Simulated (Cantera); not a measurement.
Feed: 1 mol CCl4, 0.6 mol CH4, held at 1.00 bar.

Equilibrium computed with Cantera from the NASA thermochemical tables; the gas is ideal and each condensed phase is pure. Candidate condensed phases: C, C6H6, C7H8, C8H18; 91 gas species. Equilibrium is a limit: real reactors are often held back by kinetics, nucleation or transport.

**Question.** At 2125 K, list the 6 most abundant gas species with their mole fractions, and the condensed phases.

**Answer.** HCl 0.639, Cl 0.296, Cl2 0.0652, C2Cl2 9.03e-5, H2 3.32e-5, H 2.09e-5. Condensed: C(graphite).
